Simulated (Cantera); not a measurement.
A Cantera script and what it prints.

```python
import numpy as np
import cantera as ct

gas_names = """
    C CCL CCL2 CCL3 CCL4 CH CHCL CHCL3 CH2 CH2CL2 CH3 CH3CL CH4 C2 C2CL2 C2CL4 C2CL6 C2H C2HCL
    C2H2,acetylene C2H2,vinylidene C2H3,vinyl C2H4 C2H5 C2H6 C3 C3H3,propargyl C3H4,allene C3H4,propyne
    C3H4,cyclo- C3H5,allyl C3H6,propylene C3H6,cyclo- C3H7,n-propyl C3H7,i-propyl C3H8 C4 C4H2
    C4H4,1,3-cyclo- C4H6,butadiene C4H6,2-butyne C4H6,cyclo- C4H8,1-butene C4H8,cis2-buten
    C4H8,tr2-butene C4H8,isobutene C4H8,cyclo- C4H9,n-butyl C4H9,i-butyl C4H9,s-butyl C4H9,t-butyl
    C4H10,isobutane C4H10,n-butane C5 C5H6,1,3cyclo- C5H8,cyclo- C5H10,1-pentene C5H10,cyclo-
    C5H11,pentyl C5H11,t-pentyl C5H12,n-pentane C5H12,i-pentane CH3C(CH3)2CH3 C6H2 C6H5,phenyl C6H6
    C6H10,cyclo- C6H12,1-hexene C6H12,cyclo- C6H13,n-hexyl C7H7,benzyl C7H8 C7H14,1-heptene
    C7H15,n-heptyl C7H16,n-heptane C8H8,styrene C8H10,ethylbenz C8H16,1-octene C8H17,n-octyl
    C8H18,isooctane C8H18,n-octane C9H19,n-nonyl C10H8,naphthale C10H21,n-decyl C12H9,o-bipheny
    C12H10,bipheny CL CL2 H HCL H2 Si SiC SiC2 SiC4H12 SiCL SiCL2 SiCL3 SiCL4 SiH SiHCL3 SiH2 SiH2CL2
    SiH3 SiH3CL SiH4 Si2 Si2C Si3
""".split()
cond_names = """
    C(gr) C6H6(L) C7H8(L) C8H18(L),n-octa Si(cr) Si(L) SiC(b)
""".split()


def load(file, names, dense=False):
    # The tables refer to 1 bar. Condensed volumes are neglected.
    table = {s.name: s for s in ct.Species.list_from_file(file)}
    out = []
    for n in names:
        d = dict(table[n].input_data)
        d["thermo"] = dict(d["thermo"], **{"reference-pressure": 1e5})
        if dense:
            d["equation-of-state"] = {"model": "constant-volume", "density": "1e6 g/cm^3"}
        out.append(ct.Species.from_dict(d))
    return out


gas = ct.Solution(thermo="ideal-gas", species=load("nasa_gas.yaml", gas_names))
cond = {s.name: ct.Solution(thermo="fixed-stoichiometry", species=[s], name=s.name)
        for s in load("nasa_condensed.yaml", cond_names, dense=True)}
atoms = {
    '(CH3)2SiCl2': {'C': 2, 'H': 6, 'Si': 1, 'CL': 2},
    'CH4': {'C': 1, 'H': 4},
    'H2': {'H': 2},
}
top_T = {'C(gr)': 4500, 'SiC(b)': 3050}  # K; cautious upper limits of use, not melting points


def equilibrate(T, P, feed):
    n = {}
    for name, mol in feed.items():
        for a, k in atoms[name].items():
            n[a] = n.get(a, 0.0) + k * mol
    gas.TPX = T, P, n
    mass = sum(n.values()) * gas.mean_molecular_weight
    gas.equilibrate("TP")
    valid = [c for c in cond.values() if c.min_temp <= T <= top_T.get(c.name, c.max_temp)]
    mix = ct.Mixture([(gas, mass / gas.mean_molecular_weight)] + [(c, 0.0) for c in valid])
    mix.T, mix.P = T, P
    mix.equilibrate("TP", solver="vcs", rtol=1e-11, max_steps=5000)
    return mix


results = []
feed = {'(CH3)2SiCl2': 1, 'CH4': 0.99, 'H2': 30}  # mol
T = 2073.15  # K
P = 2400  # Pa
mix = equilibrate(T, P, feed)
results.append((T, P, feed, dict(zip(mix.species_names, mix.species_moles))))
print(gas.report(threshold=0.001))
for i in range(1, mix.n_phases):
    print(f"{mix.phase(i).name:16s} {mix.phase_moles(i):12.5e} mol")
```

Result:

```
       temperature   2073.2 K
          pressure   2400 Pa
           density   0.00054985 kg/m^3
  mean mol. weight   3.9491 kg/kmol
   phase of matter   gas

                          1 kg             1 kmol
                     ---------------   ---------------
          enthalpy        1.3791e+07        5.4462e+07  J
   internal energy        9.4261e+06        3.7225e+07  J
           entropy             57257        2.2612e+05  J/K
    Gibbs function       -1.0491e+08       -4.1431e+08  J
 heat capacity c_p            8695.6             34340  J/K
 heat capacity c_v            6590.2             26025  J/K

                      mass frac. Y      mole frac. X     chem. pot. / RT
                     ---------------   ---------------   ---------------
    C2H2,acetylene         0.0075018         0.0011378           -29.085
                 H         0.0041772          0.016365             -11.7
               HCL           0.49277          0.053377           -38.446
                H2           0.47349           0.92752             -23.4
     [ +105 minor]          0.022055         0.0016033

C(gr)             1.93819e+00 mol
Si(L)             0.00000e+00 mol
SiC(b)            9.67047e-01 mol
```

Method: chemical equilibrium by Gibbs-energy minimisation in Cantera with the NASA 1993 tables (ideal gas, pure condensed phases). The feed counts by its element totals alone. The tables' values for SiCl are old estimates; treat these amounts as uncertain. Gases not in the tables: Si2H6 and higher silanes.
